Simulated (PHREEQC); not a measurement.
Part of a PHREEQC output (ion-association model, wateq4f.dat) (species under 1e-09 mol/kgw left out):

```
Initial solution 1.

-----------------------------Solution composition------------------------------

	Elements           Molality       Moles

	F                 9.300e-02   9.300e-02
	Mn(2)             1.600e-04   1.600e-04
	S(6)              1.600e-04   1.600e-04

----------------------------Description of solution----------------------------

                                       pH  =   2.140      Charge balance
                                       pe  =   4.000
                        Activity of water  =   0.998
                 Ionic strength (mol/kgw)  =   8.457e-03
                       Mass of water (kg)  =   1.000e+00
                 Total alkalinity (eq/kg)  =  -9.300e-02
                       Temperature (°C)  =  25.00
                  Electrical balance (eq)  =  -2.429e-17
 Percent error, 100*(Cat-|An|)/(Cat+|An|)  =  -0.00
                               Iterations  =   9
                                  Total H  = 1.111054e+02
                                  Total O  = 5.550686e+01

----------------------------Distribution of species----------------------------

                                               Log       Log       Log    mole V
   Species          Molality    Activity  Molality  Activity     Gamma  cm³/mol

   H+              7.887e-03   7.245e-03    -2.103    -2.140    -0.037      0.00
   H2O             5.551e+01   9.985e-01     1.744    -0.001     0.000     18.07
F             9.300e-02
   HF              6.287e-02   6.299e-02    -1.202    -1.201     0.001     (0)
   H2F2            1.032e-02   1.034e-02    -1.986    -1.985     0.001     (0)
   F-              6.392e-03   5.798e-03    -2.194    -2.237    -0.042     (0)
   HF2-            1.545e-03   1.401e-03    -2.811    -2.853    -0.042     (0)
   MnF+            4.705e-06   4.283e-06    -5.327    -5.368    -0.041     (0)
Mn(2)         1.600e-04
   Mn+2            1.539e-04   1.068e-04    -3.813    -3.971    -0.159     (0)
   MnF+            4.705e-06   4.283e-06    -5.327    -5.368    -0.041     (0)
   MnSO4           1.348e-06   1.350e-06    -5.870    -5.870     0.001     (0)
S(6)          1.600e-04
   SO4-2           1.036e-04   7.111e-05    -3.985    -4.148    -0.163     (0)
   HSO4-           5.508e-05   5.009e-05    -4.259    -4.300    -0.041     (0)
   MnSO4           1.348e-06   1.350e-06    -5.870    -5.870     0.001     (0)

------------------------------Saturation indices-------------------------------

  Phase               SI** log IAP   log K(298 K,   1 atm)

  Birnessite      -31.01     12.59   43.60  MnO2
  H2(g)           -12.28    -15.43   -3.15  H2
  H2O(g)           -1.51     -0.00    1.51  H2O
  Hausmannite     -47.83     13.20   61.03  Mn3O4
  Manganite       -18.89      6.45   25.34  MnOOH
  MnSO4           -10.79     -8.12    2.67  MnSO4
  Nsutite         -29.98     12.59   42.56  MnO2
  O2(g)           -58.63    -61.52   -2.89  O2
  Pyrochroite     -14.89      0.31   15.20  Mn(OH)2
  Pyrolusite      -28.79     12.59   41.38  MnO2

**For a gas, SI = log10(fugacity). Fugacity = pressure * phi / 1 atm.
  For ideal gases, phi = 1.
```

Task: What share of the Mn does its main species hold, and what mean charge does dissolved Mn carry?

Result: Mn+2 holds 96 % of the Mn; over all its species the charge per Mn is 1.95.

Precipitation was switched off in this run. Complexes and solids missing from the database can't appear. wateq4f.dat counts part of the HF as a dimer, H2F2, which phreeqc.dat doesn't know; its constant is uncertain. Rows of some solids may be left out of the saturation table. The pe isn't typed and stays at its default of 4, so the indices of metals, sulfur and redox gases mean little.
